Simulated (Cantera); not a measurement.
**Reactions in the system Br-Mg-O**

Source: NASA polynomial tables (part measured, part estimated), evaluated in Cantera. Values are per mole of reaction as written; species without (g) are pure solids or liquids, kept so even where they would boil at 1 bar.

2 MgBr2 + O2(g) → 2 Br2(g) + 2 MgO

```
T (K)  ΔH° (kJ)  ΔS° (J/K)  ΔG° (kJ)  log10 K  condensed phases
-----  --------  ---------  --------  -------  ----------------
500       -97.5       91.6    -143.3    14.97  MgBr2(s), MgO(s)
650      -101.3       84.9    -156.5    12.58  MgBr2(s), MgO(s)
800      -105.4       79.3    -168.8    11.02  MgBr2(s), MgO(s)
950      -109.8       74.2    -180.3     9.91  MgBr2(s), MgO(s)
1100     -197.2      -14.2    -181.6     8.62  MgBr2(l), MgO(s)
1250     -206.9      -22.5    -178.8     7.47  MgBr2(l), MgO(s)
1400     -216.5      -29.7    -174.9     6.52  MgBr2(l), MgO(s)
1550     -225.8      -36.1    -169.9     5.73  MgBr2(l), MgO(s)
```
